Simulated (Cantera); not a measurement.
A freely propagating, adiabatic, planar premixed flame of C3H8 : O2 : N2 : H2O = 1 : 6.33 : 23.8 : 5.6 (molar parts), unburnt at 475 K and 1.18 atm; unity-Lewis-number transport, grid criteria slope 0.08 and curve 0.16, no radiation.

Cantera simulation using GRI-Mech 3.0 (53 species, 325 reactions); the numbers are that mechanism's predictions, not measurements. GRI-Mech 3.0 was tuned for natural gas; its chemistry of propane as a main component is partial and can be far from experiment. Unity Lewis numbers drop preferential diffusion, which matters most where H2 and H carry the flame. Burning velocities carry a grid error of a few per cent, more on coarse grids.

Question: Predict: laminar burning velocity; thermal thickness; peak x(H2O2); peak x(HCO); peak x(CH2O).

Answer: 
```
Item                          Value
------------------------  ---------
laminar burning velocity  37.9 cm/s
thermal thickness          0.471 mm
peak x(H2O2)                1.80e-5
peak x(HCO)                 1.86e-5
peak x(CH2O)               0.000841
```
